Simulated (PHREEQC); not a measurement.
Part of a PHREEQC output (ion-association model, phreeqc.dat) (species under 1e-09 mol/kgw left out):

```
Initial solution 1.

-----------------------------Solution composition------------------------------

	Elements           Molality       Moles

	B                 1.900e-04   1.900e-04
	K                 1.710e-02   1.710e-02
	N(-3)             1.500e-02   1.500e-02
	P                 5.700e-03   5.700e-03

----------------------------Description of solution----------------------------

                                       pH  =  11.350      Charge balance
                                       pe  =   4.000
    Specific Conductance (µS/cm,  32°C)  = 2877
                        Density (g/cm³)  =   0.99606
                               Volume (L)  =   1.00552
                        Activity of water  =   0.999
                 Ionic strength (mol/kgw)  =   2.503e-02
                       Mass of water (kg)  =   1.000e+00
                 Total alkalinity (eq/kg)  =   2.640e-02
                       Temperature (°C)  =  32.00
                  Electrical balance (eq)  =   1.561e-17
 Percent error, 100*(Cat-|An|)/(Cat+|An|)  =   0.00
                               Iterations  =  10
                                  Total H  = 1.110669e+02
                                  Total O  = 5.553403e+01

----------------------------Distribution of species----------------------------

                                               Log       Log       Log    mole V
   Species          Molality    Activity  Molality  Activity     Gamma  cm³/mol

   OH-             4.443e-03   3.790e-03    -2.352    -2.421    -0.069     -3.75
   H2O             5.551e+01   9.993e-01     1.744    -0.000     0.000     18.11
B             1.900e-04
   H2BO3-          1.889e-04   1.620e-04    -3.724    -3.790    -0.067     (0)
   H3BO3           1.104e-06   1.111e-06    -5.957    -5.954     0.003     39.72
K             1.710e-02
   K+              1.702e-02   1.453e-02    -1.769    -1.838    -0.069      9.32
   KHPO4-          8.065e-05   6.964e-05    -4.093    -4.157    -0.064     37.80
N(-3)         1.500e-02
   NH3             1.491e-02   1.500e-02    -1.826    -1.824     0.003     24.65
   NH4+            8.574e-05   7.260e-05    -4.067    -4.139    -0.072     18.24
P             5.700e-03
   HPO4-2          4.465e-03   2.458e-03    -2.350    -2.609    -0.259      6.95
   PO4-3           1.154e-03   2.843e-04    -2.938    -3.546    -0.608    -22.79
   KHPO4-          8.065e-05   6.964e-05    -4.093    -4.157    -0.064     37.80
   H2PO4-          1.972e-07   1.703e-07    -6.705    -6.769    -0.064     33.20

------------------------------Saturation indices-------------------------------

  Phase               SI** log IAP   log K(305 K,   1 atm)

  H2(g)           -30.76    -33.88   -3.12  H2
  H2O(g)           -1.33     -0.00    1.33  H2O
  NH3(g)           -3.48     -1.82    1.65  NH3
  O2(g)           -19.48    -22.42   -2.94  O2

**For a gas, SI = log10(fugacity). Fugacity = pressure * phi / 1 atm.
  For ideal gases, phi = 1.
```

**Question.** What share of the P does its main species hold, and what mean charge does dissolved P carry?

**Answer.** HPO4-2 holds 78 % of the P; over all its species the charge per P is -2.19.

Precipitation was switched off in this run. Rows of some solids may be left out of the saturation table. The pe isn't typed and stays at its default of 4, so the indices of metals, sulfur and redox gases mean little. Solids whose constants lack an enthalpy keep their 25 °C log K in the table.
